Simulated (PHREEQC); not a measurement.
Solution (25 °C): 0.0059 mol/kgw KH2PO4 and 0.011 mol/kgw (CH3)4NF. Closed to the air; pH follows from the charge balance.

The numbers come from PHREEQC with the ion-association model, phreeqc.dat.

Each row changes one thing in this solution. Precipitation was switched off in this run.

| case | pH | ionic strength (mol/kgw) | HPO4-2 (mol/kgw) | H3PO4 (mol/kgw) | KHPO4- (mol/kgw) |
|---|---|---|---|---|---|
| as made | 5.25 | 0.0170 | 9.36e-5 | 4.23e-6 | 6.45e-7 |
| diluted 10-fold with water | 5.41 | 0.00170 | 1.05e-5 | 3.19e-7 | 1.01e-8 |
| (CH3)4NF replaced by Na2SiF6 at the same molality | 3.25 | 0.0389 | 1.03e-6 | 0.000381 | 5.81e-9 |
| temperature from 25 to 70 °C | 5.37 | 0.0171 | 0.000158 | 4.97e-6 | 1.04e-6 |
| (CH3)4NF from 0.011 to 0.0011 mol/kgw | [?] | 0.00705 | 3.96e-5 | 9.39e-6 | 3.21e-7 |
| (CH3)4NF replaced by NaHF2 at the same molality | 3.21 | 0.0175 | 8.02e-7 | 0.000438 | 5.49e-9 |
| 0.00023 mol/kgw CaCl2 added | 5.24 | 0.0176 | 9.17e-5 | 4.30e-6 | 6.27e-7 |
| (CH3)4NF from 0.011 to 0.022 mol/kgw | 5.37 | [?] | 0.000134 | 3.08e-6 | 8.23e-7 |
| (CH3)4NF left out | 4.80 | 0.00595 | 2.93e-5 | 1.26e-5 | 2.44e-7 |

### Question
Some entries are withheld; supply them.

### Answer

- (CH3)4NF from 0.011 to 0.0011 mol/kgw, pH: 4.92
- (CH3)4NF from 0.011 to 0.022 mol/kgw, ionic strength (mol/kgw): 0.0280

Some of these states are supersaturated (in Quartz (slow to form), Chalcedony (slow to form), Fluorite, for instance). (CH3)4N+ isn't in the database: it is added as a free cation with an ion size of 4 Å. Away from 25 °C the constants follow the database's enthalpies or fits; those with neither stay at their 25 °C values.
